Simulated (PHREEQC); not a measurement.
## Alkaline etch or developer

Consider water at 25 °C with 0.001 mol NaOH, 0.0022 mol K2SiO3 and 0.001 mol (CH3)4NCl per kg of water. Closed to the air; pH follows from the charge balance.

Equilibrium calculation in PHREEQC: ion-association model, wateq4f.dat.

Task: Give the saturation index SI = log(IAP/K) of Quartz (SiO2), SiO2(a) (SiO2), before anything precipitates. Which could form?

Result: Quartz -0.37; SiO2(a) -1.64. All of them are undersaturated. (pH 11.47.)

(CH3)4N+ isn't in the database: it is added as a free cation with an ion size of 4 Å.

A positive SI says that a solid can form, not how fast.
